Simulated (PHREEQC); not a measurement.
Part of a PHREEQC output (ion-association model, wateq4f.dat) (species under 1e-09 mol/kgw left out):

```
Initial solution 1.

-----------------------------Solution composition------------------------------

	Elements           Molality       Moles

	C(4)              1.195e-05   1.195e-05  Equilibrium with CO2(g)
	Cl                6.300e-03   6.300e-03
	Cu(2)             4.200e-03   4.200e-03
	K                 6.300e-03   6.300e-03
	S(6)              4.200e-03   4.200e-03

----------------------------Description of solution----------------------------

                                       pH  =   5.041      Charge balance
                                       pe  =   4.000
                        Activity of water  =   1.000
                 Ionic strength (mol/kgw)  =   1.969e-02
                       Mass of water (kg)  =   1.000e+00
                 Total alkalinity (eq/kg)  =   3.602e-15
                       Total CO2 (mol/kg)  =   1.195e-05
                       Temperature (°C)  =  25.00
                  Electrical balance (eq)  =   5.859e-15
 Percent error, 100*(Cat-|An|)/(Cat+|An|)  =   0.00
                               Iterations  =  10
                                  Total H  = 1.110125e+02
                                  Total O  = 5.552305e+01

----------------------------Distribution of species----------------------------

                                               Log       Log       Log    mole V
   Species          Molality    Activity  Molality  Activity     Gamma  cm³/mol

   H+              1.022e-05   9.097e-06    -4.991    -5.041    -0.051      0.00
   OH-             1.268e-09   1.100e-09    -8.897    -8.959    -0.062     (0)
   H2O             5.551e+01   9.997e-01     1.744    -0.000     0.000     18.07
C(4)          1.195e-05
   CO2             1.072e-05   1.077e-05    -4.970    -4.968     0.002     (0)
   CuHCO3+         6.073e-07   5.293e-07    -6.217    -6.276    -0.060     (0)
   HCO3-           6.004e-07   5.262e-07    -6.222    -6.279    -0.057     (0)
   CuCO3           2.910e-08   2.923e-08    -7.536    -7.534     0.002     (0)
Cl            6.300e-03
   Cl-             6.266e-03   5.441e-03    -2.203    -2.264    -0.061     (0)
   CuCl+           3.378e-05   2.939e-05    -4.471    -4.532    -0.060     (0)
   CuCl2           8.549e-08   8.588e-08    -7.068    -7.066     0.002     (0)
Cu(2)         4.200e-03
   Cu+2            3.363e-03   2.007e-03    -2.473    -2.697    -0.224     (0)
   CuSO4           7.917e-04   7.953e-04    -3.101    -3.099     0.002     (0)
   CuCl+           3.378e-05   2.939e-05    -4.471    -4.532    -0.060     (0)
   Cu2(OH)2+2      3.690e-06   2.128e-06    -5.433    -5.672    -0.239     (0)
   CuOH+           2.535e-06   2.205e-06    -5.596    -5.657    -0.060     (0)
   CuHCO3+         6.073e-07   5.293e-07    -6.217    -6.276    -0.060     (0)
   Cu(OH)2         5.040e-07   5.063e-07    -6.298    -6.296     0.002     (0)
   CuCl2           8.549e-08   8.588e-08    -7.068    -7.066     0.002     (0)
   CuCO3           2.910e-08   2.923e-08    -7.536    -7.534     0.002     (0)
K             6.300e-03
   K+              6.216e-03   5.397e-03    -2.206    -2.268    -0.061     (0)
   KSO4-           8.399e-05   7.361e-05    -4.076    -4.133    -0.057     (0)
S(6)          4.200e-03
   SO4-2           3.322e-03   1.941e-03    -2.479    -2.712    -0.233     (0)
   CuSO4           7.917e-04   7.953e-04    -3.101    -3.099     0.002     (0)
   KSO4-           8.399e-05   7.361e-05    -4.076    -4.133    -0.057     (0)
   HSO4-           1.968e-06   1.717e-06    -5.706    -5.765    -0.059     (0)

------------------------------Saturation indices-------------------------------

  Phase               SI** log IAP   log K(298 K,   1 atm)

  Antlerite         1.07      9.36    8.29  Cu3(OH)4SO4
  Atacamite         0.12      7.46    7.34  Cu2(OH)3Cl
  Azurite          -4.24     -0.49    3.75  Cu3(OH)2(CO3)2
  Brochantite       1.40     16.74   15.34  Cu4(OH)6SO4
  Chalcanthite     -2.77     -5.41   -2.64  CuSO4:5H2O
  CO2(g)           -3.50     -4.97   -1.47  CO2
  Cu(OH)2          -1.26      7.38    8.64  Cu(OH)2
  CuCO3            -4.63    -14.26   -9.63  CuCO3
  CuOCuSO4         -9.55      1.98   11.53  CuO:CuSO4
  CuSO4            -8.42     -5.41    3.01  CuSO4
  H2(g)           -18.08    -21.23   -3.15  H2
  H2O(g)           -1.51     -0.00    1.51  H2O
  Langite          -0.05     16.74   16.79  Cu4(OH)6SO4:H2O
  Malachite        -1.70      3.45    5.15  Cu2(OH)2CO3
  Melanothallite  -10.96     -7.23    3.73  CuCl2
  O2(g)           -47.02    -49.92   -2.89  O2
  Tenorite         -0.24      7.38    7.62  CuO

**For a gas, SI = log10(fugacity). Fugacity = pressure * phi / 1 atm.
  For ideal gases, phi = 1.
```

What share of the K does its main species hold, and what mean charge does dissolved K carry?

K+ holds 99 % of the K; over all its species the charge per K is 0.97.

No solid was allowed to form. Saturation is exceeded, for instance for Antlerite, Brochantite; the values hold only as long as no solid forms. Rows of some solids may be left out of the saturation table. The pe isn't typed and stays at its default of 4, so the indices of metals, sulfur and redox gases mean little.
